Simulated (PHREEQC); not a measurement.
Make-up at 20 °C: 0.0052 mol NaHS, 0.23 mol NaCl and 8.3e-05 mol MnCl2 per kg of water. Closed to the air; pH follows from the charge balance.

All values are PHREEQC results (ion-association model, wateq4f.dat), not measurements.

Problem. Give the saturation index SI = log(IAP/K) of Pyrochroite (Mn(OH)2), Halite (NaCl), MnS(Green) (MnS), before anything precipitates. Which could form?

Solution. Pyrochroite -1.41; Halite -3.12; MnS(Green) -1.77. All of them are undersaturated. (pH 9.25.)

A positive SI says that a solid can form, not how fast.
